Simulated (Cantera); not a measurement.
An adiabatic, constant-pressure homogeneous reactor starts with C2H4 : O2 : N2 = 1 : 3.12 : 11.8 (molar parts), at 1275 K and 0.355 atm. Integrator tolerance rtol = 1e-08.

Computed with Cantera and GRI-Mech 3.0 (53 species, 325 reactions). GRI-Mech 3.0 was tuned for natural gas; its chemistry of ethylene as a main component is partial and can be far from experiment.

Q: What does this change do: constant volume in place of constant pressure?

A: 
```
quantity                                                            before                                    after
---------------------------------  ---------------------------------------  ---------------------------------------
time of steepest temperature rise                                 0.290 ms                                 0.273 ms
temperature at 0.700 s                                              2649 K                                   2829 K
equilibrium temperature                                             2649 K                                   2829 K
x(C2H4) at 0.700 s                   <1e-12 (gas-phase equilibrium <1e-12)    <1e-12 (gas-phase equilibrium <1e-12)
x(O2) at 0.700 s                     0.0278 (gas-phase equilibrium 0.0278)    0.0297 (gas-phase equilibrium 0.0297)
x(CO) at 0.700 s                     0.0525 (gas-phase equilibrium 0.0525)    0.0616 (gas-phase equilibrium 0.0616)
x(H2) at 0.700 s                     0.0113 (gas-phase equilibrium 0.0113)    0.0136 (gas-phase equilibrium 0.0136)
x(NO2) at 0.700 s                  1.70e-6 (gas-phase equilibrium 1.70e-6)  3.08e-6 (gas-phase equilibrium 3.08e-6)
x(NO) at 0.700 s                     0.0101 (gas-phase equilibrium 0.0101)    0.0135 (gas-phase equilibrium 0.0135)
x(OH) at 0.700 s                     0.0171 (gas-phase equilibrium 0.0171)    0.0216 (gas-phase equilibrium 0.0216)
```

Q: What does this change do: pressure from 0.355 atm to 0.987 atm?

A: 
| quantity | before | after |
|---|---|---|
| time of steepest temperature rise | 0.290 ms | 0.141 ms |
| temperature at 0.700 s | 2649 K | 2721 K |
| equilibrium temperature | 2649 K | 2721 K |
| x(C2H4) at 0.700 s | <1e-12 (gas-phase equilibrium <1e-12) | <1e-12 (gas-phase equilibrium <1e-12) |
| x(O2) at 0.700 s | 0.0278 (gas-phase equilibrium 0.0278) | 0.0255 (gas-phase equilibrium 0.0255) |
| x(CO) at 0.700 s | 0.0525 (gas-phase equilibrium 0.0525) | 0.0487 (gas-phase equilibrium 0.0487) |
| x(H2) at 0.700 s | 0.0113 (gas-phase equilibrium 0.0113) | 0.00996 (gas-phase equilibrium 0.00996) |
| x(NO2) at 0.700 s | 1.70e-6 (gas-phase equilibrium 1.70e-6) | 2.72e-6 (gas-phase equilibrium 2.72e-6) |
| x(NO) at 0.700 s | 0.0101 (gas-phase equilibrium 0.0101) | 0.0109 (gas-phase equilibrium 0.0109) |
| x(OH) at 0.700 s | 0.0171 (gas-phase equilibrium 0.0171) | 0.0161 (gas-phase equilibrium 0.0161) |
